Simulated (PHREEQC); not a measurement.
Dissolve 27 mmol/kgw CuSO4, 0.4 mmol/kgw HBF4 and 0.13 mmol/kgw FeCl3 at 25 °C. Closed to the air; pH follows from the charge balance.

The numbers come from PHREEQC with the ion-association model, wateq4f.dat.

Task: Give the saturation index SI = log(IAP/K) of Chalcanthite (CuSO4:5H2O), Goethite (FeOOH), Fe(OH)3(a) (Fe(OH)3), Cu(OH)2 (Cu(OH)2), Tenorite (CuO), before anything precipitates. Which could form?

Result: Chalcanthite -1.65; Goethite +2.23; Fe(OH)3(a) -3.66; Cu(OH)2 -4.26; Tenorite -3.24. Supersaturated: Goethite. (pH 3.25.)

Real BF4- forms and hydrolyses slowly; the run takes it at equilibrium. Fluoro complexes past AlF4- and FeF3 are missing from the database.

A positive SI says that a solid can form, not how fast.
